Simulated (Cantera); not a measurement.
# Reactions in the system N-O-Si

Source: NASA polynomial tables (part measured, part estimated), evaluated in Cantera. Values are per mole of reaction as written; species without (g) are pure solids or liquids, kept so even where they would boil at 1 bar.

3 Si2N2O + 8 N(g) = 2 Si3N4 + 3 N2O(g)

```json
[
 {"T (K)": "300", "ΔH° (kJ)": "-2183.8", "ΔS° (J/K)": "-479.0", "ΔG° (kJ)": "-2040.1", "log10 K": "355.21"},
 {"T (K)": "498", "ΔH° (kJ)": "-2199.0", "ΔS° (J/K)": "-517.0", "ΔG° (kJ)": "-1941.5", "log10 K": "203.64"},
 {"T (K)": "698", "ΔH° (kJ)": "-2216.1", "ΔS° (J/K)": "-546.0", "ΔG° (kJ)": "-1835.0", "log10 K": "137.32"},
 {"T (K)": "898", "ΔH° (kJ)": "-2228.1", "ΔS° (J/K)": "-561.3", "ΔG° (kJ)": "-1724.0", "log10 K": "100.28"},
 {"T (K)": "1098", "ΔH° (kJ)": "-2236.0", "ΔS° (J/K)": "-569.3", "ΔG° (kJ)": "-1610.9", "log10 K": "76.63"},
 {"T (K)": "1298", "ΔH° (kJ)": "-2241.2", "ΔS° (J/K)": "-573.7", "ΔG° (kJ)": "-1496.6", "log10 K": "60.22"},
 {"T (K)": "1498", "ΔH° (kJ)": "-2244.7", "ΔS° (J/K)": "-576.2", "ΔG° (kJ)": "-1381.5", "log10 K": "48.17"},
 {"T (K)": "1698", "ΔH° (kJ)": "-2247.2", "ΔS° (J/K)": "-577.8", "ΔG° (kJ)": "-1266.2", "log10 K": "38.95"},
 {"T (K)": "1898", "ΔH° (kJ)": "-2249.7", "ΔS° (J/K)": "-579.2", "ΔG° (kJ)": "-1150.5", "log10 K": "31.66"}
]
```

3 Si2N2O = O3(g) + 6 Si(g) + 6 N(g)

```tsv
T (K)	ΔH° (kJ)	ΔS° (J/K)	ΔG° (kJ)	log10 K
300	8520.4	2029.1	7911.7	-1377.52
498	8528.2	2051.1	7506.8	-787.36
698	8524.0	2044.2	7097.1	-531.10
898	8516.6	2034.9	6689.2	-389.09
1098	8506.9	2025.2	6283.2	-298.90
1298	8494.9	2015.2	5879.1	-236.59
1498	8481.5	2005.6	5477.1	-190.98
1698	8467.0	1996.5	5076.9	-156.17
1898	8451.9	1988.1	4678.4	-128.75
```

2 Si3N4 + 8 NO(g) = 5 N2O(g) + 3 Si2N2O

```tsv
T (K)	ΔH° (kJ)	ΔS° (J/K)	ΔG° (kJ)	log10 K
300	-1675.1	-673.9	-1472.9	256.46
498	-1673.1	-670.6	-1339.1	140.46
698	-1661.8	-651.7	-1206.9	90.32
898	-1651.7	-638.8	-1078.0	62.70
1098	-1643.1	-630.2	-951.1	45.25
1298	-1635.7	-624.0	-825.8	33.23
1498	-1628.9	-619.1	-701.4	24.46
1698	-1621.8	-614.7	-578.1	17.78
1898	-1614.0	-610.4	-455.6	12.54
```
